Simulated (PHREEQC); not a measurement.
PHREEQC input (ion-association model, phreeqc.dat):

```
SOLUTION 1
  temp 60
  units mg/L
  pH 1.99
  pe 8.8
  Na 59.3
  K 51
  Ca 230
  Mg 43
  Cl 16.2
  S(6) 1880 as SO4
  Zn 7.05
  Mn(2) 0.916
END
```

Output (species under 1e-08 mol/kgw left out):

```
Initial solution 1.

-----------------------------Solution composition------------------------------

	Elements           Molality       Moles

	Ca                5.752e-03   5.752e-03
	Cl                4.580e-04   4.580e-04
	K                 1.307e-03   1.307e-03
	Mg                1.773e-03   1.773e-03
	Mn(2)             1.671e-05   1.671e-05
	Na                2.585e-03   2.585e-03
	S(6)              1.962e-02   1.962e-02
	Zn                1.081e-04   1.081e-04

----------------------------Description of solution----------------------------

                                       pH  =   1.990
                                       pe  =   8.800
    Specific Conductance (µS/cm,  60°C)  = 10783
                        Density (g/cm³)  =   0.98501
                               Volume (L)  =   1.01757
                        Activity of water  =   0.999
                 Ionic strength (mol/kgw)  =   3.760e-02
                       Mass of water (kg)  =   1.000e+00
                 Total alkalinity (eq/kg)  =  -2.188e-02
                       Temperature (°C)  =  60.00
                  Electrical balance (eq)  =   1.386e-03
 Percent error, 100*(Cat-|An|)/(Cat+|An|)  =   2.73
                               Iterations  =   6
                                  Total H  = 1.110343e+02
                                  Total O  = 5.558468e+01

----------------------------Distribution of species----------------------------

                                               Log       Log       Log    mole V
   Species          Molality    Activity  Molality  Activity     Gamma  cm³/mol

   H+              1.194e-02   1.023e-02    -1.923    -1.990    -0.067      0.00
   H2O             5.551e+01   9.993e-01     1.744    -0.000     0.000     18.32
Ca            5.752e-03
   Ca+2            4.026e-03   1.956e-03    -2.395    -2.709    -0.314    -17.75
   CaSO4           1.497e-03   1.510e-03    -2.825    -2.821     0.004      8.37
   CaHSO4+         2.286e-04   1.890e-04    -3.641    -3.723    -0.083     (0)
Cl            4.580e-04
   Cl-             4.578e-04   3.764e-04    -3.339    -3.424    -0.085     18.26
   ZnCl+           1.676e-07   1.381e-07    -6.776    -6.860    -0.084      8.90
K             1.307e-03
   K+              1.256e-03   1.031e-03    -2.901    -2.987    -0.086      9.90
   KSO4-           5.142e-05   4.293e-05    -4.289    -4.367    -0.078     34.47
Mg            1.773e-03
   Mg+2            9.399e-04   4.661e-04    -3.027    -3.331    -0.305    -22.58
   MgSO4           8.329e-04   8.401e-04    -3.079    -3.076     0.004      6.72
Mn(2)         1.671e-05
   Mn+2            1.081e-05   5.358e-06    -4.966    -5.271    -0.305    -19.12
   MnSO4           5.892e-06   5.943e-06    -5.230    -5.226     0.004     12.23
Na            2.585e-03
   Na+             2.532e-03   2.103e-03    -2.596    -2.677    -0.081     -0.06
   NaSO4-          5.285e-05   4.412e-05    -4.277    -4.355    -0.078     13.02
S(6)          1.962e-02
   HSO4-           9.720e-03   8.038e-03    -2.012    -2.095    -0.083     41.59
   SO4-2           7.189e-03   3.431e-03    -2.143    -2.465    -0.321     16.85
   CaSO4           1.497e-03   1.510e-03    -2.825    -2.821     0.004      8.37
   MgSO4           8.329e-04   8.401e-04    -3.079    -3.076     0.004      6.72
   CaHSO4+         2.286e-04   1.890e-04    -3.641    -3.723    -0.083     (0)
   NaSO4-          5.285e-05   4.412e-05    -4.277    -4.355    -0.078     13.02
   KSO4-           5.142e-05   4.293e-05    -4.289    -4.367    -0.078     34.47
   ZnSO4           3.476e-05   3.507e-05    -4.459    -4.455     0.004     17.98
   MnSO4           5.892e-06   5.943e-06    -5.230    -5.226     0.004     12.23
   Zn(SO4)2-2      1.643e-06   7.685e-07    -5.784    -6.114    -0.330      7.32
Zn            1.081e-04
   Zn+2            7.152e-05   3.425e-05    -4.146    -4.465    -0.320    -26.86
   ZnSO4           3.476e-05   3.507e-05    -4.459    -4.455     0.004     17.98
   Zn(SO4)2-2      1.643e-06   7.685e-07    -5.784    -6.114    -0.330      7.32
   ZnCl+           1.676e-07   1.381e-07    -6.776    -6.860    -0.084      8.90

------------------------------Saturation indices-------------------------------

  Phase               SI** log IAP   log K(333 K,   1 atm)

  Gypsum           -0.52     -5.17   -4.65  CaSO4:2H2O
  H2(g)           -21.73    -24.87   -3.14  H2
  H2O(g)           -0.71     -0.00    0.71  H2O
  Halite           -7.70     -6.10    1.60  NaCl
  Hausmannite     -35.57     17.71   53.28  Mn3O4
  Manganite       -15.84      9.50   25.34  MnOOH
  O2(g)           -29.48    -32.54   -3.06  O2
  Pyrochroite     -16.49     -1.29   15.20  Mn(OH)2
  Pyrolusite      -16.08     20.29   36.37  MnO2:H2O
  Sylvite          -7.47     -6.41    1.06  KCl
  Zn(OH)2(e)      -11.99     -0.49   11.50  Zn(OH)2

**For a gas, SI = log10(fugacity). Fugacity = pressure * phi / 1 atm.
  For ideal gases, phi = 1.
```

No solid was allowed to form. Constants without temperature data keep their 25 °C values here. Rows of some solids may be left out of the saturation table. Solids whose constants lack an enthalpy keep their 25 °C log K in the table.
